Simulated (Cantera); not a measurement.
A Cantera script and its output.

```python
import numpy as np
import cantera as ct

gas = ct.Solution("gri30.yaml")
gas.TPX = 650, 13332, {'C2H4': 1, 'O2': 2.73, 'N2': 10.3}
flame = ct.FreeFlame(gas, width=0.16)
flame.set_refine_criteria(ratio=3, slope=0.08, curve=0.16)
flame.transport_model = "mixture-averaged"
flame.solve(loglevel=0, auto=True)
z, T = flame.grid, flame.T
thick = (T[-1] - T[0]) / np.gradient(T, z).max()
show = ['C2H4', 'O2', 'NO', 'H2O', 'O', 'CH2O']
print(f"laminar burning velocity  {flame.velocity[0] * 100:.3f} cm/s")
print(f"burnt temperature         {T[-1]:.1f} K")
print(f"thermal thickness         {thick * 1e3:.4f} mm")
print(f"grid points               {len(z)}")
z0 = z[flame.heat_release_rate.argmax()]
print(f"{'z/mm':>9s}{'T/K':>9s}{'u/(m/s)':>9s}" + "".join(f"{s:>11s}" for s in show))
rows = []
for k in (-3, -2, -1.5, -1, -0.5, -0.25, 0, 0.25, 0.5, 1, 2, 4, 8):
    zz = z0 + k * thick
    rows.append([k * thick, np.interp(zz, z, T), np.interp(zz, z, flame.velocity),
                 *(np.interp(zz, z, flame.X[gas.species_index(s)]) for s in show)])
    print(f"{rows[-1][0] * 1e3:9.3f}{rows[-1][1]:9.1f}{rows[-1][2]:9.3f}" + "".join(f"{x:11.3e}" for x in rows[-1][3:]))
```

Result:

```
laminar burning velocity  363.612 cm/s
burnt temperature         2432.2 K
thermal thickness         1.5992 mm
grid points               171
     z/mm      T/K  u/(m/s)       C2H4         O2         NO        H2O          O       CH2O
   -4.798    650.0    3.637  7.126e-02  1.946e-01  9.229e-13  7.001e-07  3.492e-12  2.157e-08
   -3.198    650.1    3.639  7.122e-02  1.944e-01  2.031e-11  1.287e-05  4.569e-10  6.628e-07
   -2.399    650.6    3.646  7.113e-02  1.942e-01  1.850e-10  8.803e-05  1.061e-08  6.273e-06
   -1.599    659.9    3.711  7.062e-02  1.927e-01  3.779e-09  1.047e-03  4.628e-07  9.705e-05
   -0.800    904.2    5.183  5.968e-02  1.708e-01  2.509e-07  1.965e-02  4.164e-05  1.461e-03
   -0.400   1306.0    7.660  3.638e-02  1.310e-01  1.344e-06  4.844e-02  3.951e-04  1.678e-03
    0.000   1711.6   10.262  1.071e-02  8.562e-02  4.954e-06  7.740e-02  1.604e-03  7.566e-04
    0.400   1948.1   11.805  1.188e-03  5.399e-02  1.189e-05  9.494e-02  4.278e-03  2.272e-04
    0.800   2019.4   12.258  5.561e-05  3.820e-02  1.869e-05  1.016e-01  7.567e-03  3.606e-05
    1.599   2043.7   12.368  5.325e-08  2.784e-02  2.511e-05  1.014e-01  1.022e-02  2.050e-07
    3.198   2061.3   12.423  2.024e-12  2.359e-02  2.887e-05  9.729e-02  1.078e-02  9.426e-11
    6.397   2077.4   12.492  1.232e-18  2.214e-02  3.425e-05  9.609e-02  1.065e-02  3.452e-11
   12.794   2099.9   12.605  2.677e-24  2.155e-02  4.559e-05  9.715e-02  1.017e-02  3.484e-11
```

Detailed kinetics in Cantera: GRI-Mech 3.0 (53 species, 325 reactions). GRI-Mech 3.0 was tuned for natural gas; its chemistry of ethylene as a main component is partial and can be far from experiment. Burning velocities carry a grid error of a few per cent, more on coarse grids.
